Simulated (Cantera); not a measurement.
Standard-state values (1 bar) from the NASA 1993 polynomials, evaluated with Cantera. Values are per mole of reaction as written; species without (g) are pure solids or liquids, kept so even where they would boil at 1 bar. TiC, TiO: taken at fixed stoichiometry.

Q: Between 300 and 1950 K, where is each reaction favourable under standard conditions?
- 3 Ti + 3 CO2(g) = 2 O3(g) + 3 TiC
- O2(g) + 2 TiO = 2 TiO2
- Ti3O5 = TiO + 2 TiO2

A: 
- 3 Ti + 3 CO2(g) = 2 O3(g) + 3 TiC: ΔG° is 967 kJ at 300 K and 1260 kJ at 1950 K; it stays positive (K < 1). ΔH° is 869 kJ and ΔS° -200 J/K at 1950 K.
- O2(g) + 2 TiO = 2 TiO2: ΔG° is -752 kJ at 300 K and -463 kJ at 1950 K; it stays negative (K > 1). ΔH° is -827 kJ and ΔS° -187 J/K at 1950 K.
- Ti3O5 = TiO + 2 TiO2: ΔG° is 25 kJ at 300 K and 65 kJ at 1950 K; it stays positive (K < 1). ΔH° is 6 kJ and ΔS° -30 J/K at 1950 K.
